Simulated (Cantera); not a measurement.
Charge: 1 mol SiH₂Cl₂, a varied amount of N₂O, at 0.00133 bar.

Method: chemical equilibrium by Gibbs-energy minimisation in Cantera with the NASA 1993 tables (ideal gas, pure condensed phases). Candidate condensed phases: H₂O, NH₄Cl, Si, SiO₂, Si₂N₂O, Si₃N₄; 47 gas species. Mutual solubility and eutectic melting of coexisting phases are not modelled. The tables' values for SiCl₃ are old estimates. The tables hold silica as quartz up to 1696 K and as liquid above; real silica turns to tridymite and cristobalite and melts near 1996 K. Kinetics and transport are ignored.

Stable condensed phases, one row left out:

```
T in °C \ n(N₂O) in mol
         0.42 0.82  1.6  3.1    6   12   23
   1427     A    A    B    B    B    B    B
   1377     A    A    B    B    B    B    B
   1327     C    B    B    B    B    B    B
   1277     C    D    B    B    B    B    B
   1177     D    D    D    B    B    B    B
   1127     D    D    D    B    B    B    B
   1077     D    D    D    B    B    B    B
   1027     D    D    D    B    B    B    B
    977     D    D    D    B    B    B    B
    927     D    D    D    B    B    B    B
    877     D    D    D    B    B    B    B
    827     D    D    D    B    B    B    B
```

A: gas only; B: SiO₂; C: Si₂N₂O; D: SiO₂ + Si₂N₂O.

Q: Give the row for 1227 °C.

A: 0.42: SiO₂ + Si₂N₂O; 0.82: SiO₂ + Si₂N₂O; 1.6: SiO₂ + Si₂N₂O; 3.1: SiO₂; 6: SiO₂; 12: SiO₂; 23: SiO₂.
